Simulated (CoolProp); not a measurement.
The fluid at 293.15 K and 8.3 MPa flows at 0.13 m/s in a round tube of 4.6 mm bore and 45 µm roughness, fully developed (64/Re and Nu = 3.66 if laminar; Colebrook and Gnielinski if turbulent). The same conditions are run with several fluids, on thermodynamics alone (safety and materials aside).

Computed with CoolProp (reference Helmholtz-energy equation of state of each fluid (CHF3 (R23): Penoncello 2003; R141b: Lemmon 2006; n-octane: Beckmüller 2019)).

### Question
Rank CHF3 (R23), R141b, n-octane by Reynolds number, highest first.

### Answer
CHF3 (R23) (7060), R141b (1600), n-octane (717)

```csv
fluid,Darcy friction factor,pressure drop (Pa/m),heat-transfer coefficient (W/(m² K)),mass flow (kg/h)
CHF3 (R23),0.0447,80.5,703,7.61
R141b,0.0401,92.7,76.0,9.79
n-octane,0.0893,116,103,5.52
```

Transport values come from each fluid's own correlations; those of R141b are estimates that may be off by 10 % or more.
